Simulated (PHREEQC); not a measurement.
PHREEQC input (ion-association model, phreeqc.dat):

```
SOLUTION 1
  temp 25
  units mol/kgw
  pH 7 charge
  P 0.0044
  K 0.005
  Cl 0.26
  Na 0.26
END
```

Output (species under 1e-12 mol/kgw left out):

```
Initial solution 1.

-----------------------------Solution composition------------------------------

	Elements           Molality       Moles

	Cl                2.600e-01   2.600e-01
	K                 5.000e-03   5.000e-03
	Na                2.600e-01   2.600e-01
	P                 4.400e-03   4.400e-03

----------------------------Description of solution----------------------------

                                       pH  =   5.918      Charge balance
                                       pe  =   4.000
    Specific Conductance (µS/cm,  25°C)  = 25568
                        Density (g/cm³)  =   1.00801
                               Volume (L)  =   1.00774
                        Activity of water  =   0.991
                 Ionic strength (mol/kgw)  =   2.655e-01
                       Mass of water (kg)  =   1.000e+00
                 Total alkalinity (eq/kg)  =   6.000e-04
                       Temperature (°C)  =  25.00
                  Electrical balance (eq)  =   1.700e-11
 Percent error, 100*(Cat-|An|)/(Cat+|An|)  =   0.00
                               Iterations  =   7
                                  Total H  = 1.110206e+02
                                  Total O  = 5.552382e+01

----------------------------Distribution of species----------------------------

                                               Log       Log       Log    mole V
   Species          Molality    Activity  Molality  Activity     Gamma  cm³/mol

   H+              1.535e-06   1.208e-06    -5.814    -5.918    -0.104      0.00
   OH-             1.214e-08   8.306e-09    -7.916    -8.081    -0.165     -3.36
   H2O             5.551e+01   9.910e-01     1.744    -0.004     0.000     18.07
Cl            2.600e-01
   Cl-             2.600e-01   1.806e-01    -0.585    -0.743    -0.158     18.52
K             5.000e-03
   K+              4.999e-03   3.450e-03    -2.301    -2.462    -0.161      9.40
   KHPO4-          1.313e-06   9.573e-07    -5.882    -6.019    -0.137     38.87
Na            2.600e-01
   Na+             2.599e-01   1.911e-01    -0.585    -0.719    -0.134     -0.85
   NaHPO4-         7.273e-05   5.302e-05    -4.138    -4.276    -0.137     52.50
P             4.400e-03
   H2PO4-          3.798e-03   2.768e-03    -2.420    -2.558    -0.137     33.96
   HPO4-2          5.279e-04   1.423e-04    -3.277    -3.847    -0.569      8.54
   NaHPO4-         7.273e-05   5.302e-05    -4.138    -4.276    -0.137     52.50
   KHPO4-          1.313e-06   9.573e-07    -5.882    -6.019    -0.137     38.87
   H3PO4           4.630e-07   4.922e-07    -6.334    -6.308     0.027     47.41
   PO4-3           1.366e-09   5.313e-11    -8.864   -10.275    -1.410    -19.40

------------------------------Saturation indices-------------------------------

  Phase               SI** log IAP   log K(298 K,   1 atm)

  H2(g)           -19.89    -22.99   -3.10  H2
  H2O(g)           -1.51     -0.00    1.50  H2O
  Halite           -3.03     -1.46    1.57  NaCl
  O2(g)           -43.52    -46.42   -2.89  O2
  Sylvite          -4.11     -3.21    0.90  KCl

**For a gas, SI = log10(fugacity). Fugacity = pressure * phi / 1 atm.
  For ideal gases, phi = 1.
```

This is a speciation only: nothing precipitates in the calculation. Species that the database lacks are ignored. Rows of some solids may be left out of the saturation table. The pe isn't typed and stays at its default of 4, so the indices of metals, sulfur and redox gases mean little.
